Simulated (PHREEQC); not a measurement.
0.029 mol of Quartz (SiO2) reacts with 1 kg of water at 25 °C by the database's rate law, with 3.2 m² per mol, salt factor 1. Oxygen alone is held at its pressure in air (log pO2 = -0.68). The system is closed to CO2. No other solid was allowed to form.

Model: ion-association model, phreeqc.dat, run in PHREEQC.

```
time (s)  dissolved Si (mol/kgw)  SI of Quartz
--------  ----------------------  ------------
187500                  3.54e-10         -5.47
375000                  7.07e-10         -5.17
562500                   1.06e-9         -4.99
937500                   1.77e-9         -4.77
1120000                  2.12e-9         -4.69
1310000                  2.47e-9         -4.63
1690000                  3.18e-9         -4.52
1880000                  3.54e-9         -4.47
2060000                  3.89e-9         -4.43
2250000                  4.24e-9         -4.39
2440000                  4.60e-9         -4.36
2810000                  5.30e-9         -4.30
3000000                  5.66e-9         -4.27
```
